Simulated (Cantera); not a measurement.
Cantera with NASA thermochemical tables; ideal gases at 1 bar, condensed phases pure. Values are per mole of reaction as written; species without (g) are pure solids or liquids, kept so even where they would boil at 1 bar.

3 N2O(g) + 6 Al → O3(g) + 6 AlN

```csv
T (K),ΔH° (kJ),ΔS° (J/K),ΔG° (kJ),log10 K
400,?,?,?,?
450,-2014.7,-480.6,-1798.4,208.75
500,-2015.2,-481.6,-1774.4,185.36
550,?,?,?,?
600,-2015.5,-482.2,-1726.2,150.27
650,?,?,?,?
700,-2015.7,-482.5,-1677.9,125.21
```

Problem. Some entries are withheld; supply them.

Solution. 
- 400, ΔH° (kJ): -2013.9
- 400, ΔS° (J/K): -478.8
- 400, ΔG° (kJ): -1822.4
- 400, log10 K: 237.98
- 550, ΔH° (kJ): -2015.4
- 550, ΔS° (J/K): -482.0
- 550, ΔG° (kJ): -1750.3
- 550, log10 K: 166.22
- 650, ΔH° (kJ): -2015.6
- 650, ΔS° (J/K): -482.3
- 650, ΔG° (kJ): -1702.0
- 650, log10 K: 136.78
